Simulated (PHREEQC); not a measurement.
PHREEQC input (ion-association model, phreeqc.dat):

```
SOLUTION 1
  temp 30
  units mol/kgw
  pH 7 charge
  K 0.0888
  S(6) 0.0014
END
```

Output:

```
Initial solution 1.

-----------------------------Solution composition------------------------------

	Elements           Molality       Moles

	K                 8.880e-02   8.880e-02
	S(6)              1.400e-03   1.400e-03

----------------------------Description of solution----------------------------

                                       pH  =  12.655      Charge balance
                                       pe  =   4.000
    Specific Conductance (µS/cm,  30°C)  = 22187
                        Density (g/cm³)  =   1.00014
                               Volume (L)  =   1.00492
                        Activity of water  =   0.997
                 Ionic strength (mol/kgw)  =   8.964e-02
                       Mass of water (kg)  =   1.000e+00
                 Total alkalinity (eq/kg)  =   8.600e-02
                       Temperature (°C)  =  30.00
                  Electrical balance (eq)  =  -1.047e-14
 Percent error, 100*(Cat-|An|)/(Cat+|An|)  =  -0.00
                               Iterations  =   8
                                  Total H  = 1.110984e+02
                                  Total O  = 5.559782e+01

----------------------------Distribution of species----------------------------

                                               Log       Log       Log    mole V
   Species          Molality    Activity  Molality  Activity     Gamma  cm³/mol

   OH-             8.600e-02   6.607e-02    -1.066    -1.180    -0.115     -3.59
   H+              2.674e-13   2.215e-13   -12.573   -12.655    -0.082      0.00
   H2O             5.551e+01   9.970e-01     1.744    -0.001     0.000     18.09
H(0)          6.482e-37
   H2              3.241e-37   3.309e-37   -36.489   -36.480     0.009     28.60
K             8.880e-02
   K+              8.852e-02   6.821e-02    -1.053    -1.166    -0.113      9.38
   KSO4-           2.821e-04   2.238e-04    -3.550    -3.650    -0.101     34.47
O(0)          2.865e-18
   O2              1.433e-18   1.462e-18   -17.844   -17.835     0.009     30.77
S(6)          1.400e-03
   SO4-2           1.118e-03   4.286e-04    -2.952    -3.368    -0.416     16.12
   KSO4-           2.821e-04   2.238e-04    -3.550    -3.650    -0.101     34.47
   HSO4-           1.313e-14   1.032e-14   -13.882   -13.986    -0.105     40.83

------------------------------Saturation indices-------------------------------

  Phase               SI** log IAP   log K(303 K,   1 atm)

  H2(g)           -33.37    -36.48   -3.11  H2
  H2O(g)           -1.38     -0.00    1.38  H2O
  O2(g)           -14.91    -17.83   -2.93  O2

**For a gas, SI = log10(fugacity). Fugacity = pressure * phi / 1 atm.
  For ideal gases, phi = 1.
```

This is a speciation only: nothing precipitates in the calculation. Rows of some solids may be left out of the saturation table. The pe isn't typed and stays at its default of 4, so the indices of metals, sulfur and redox gases mean little.
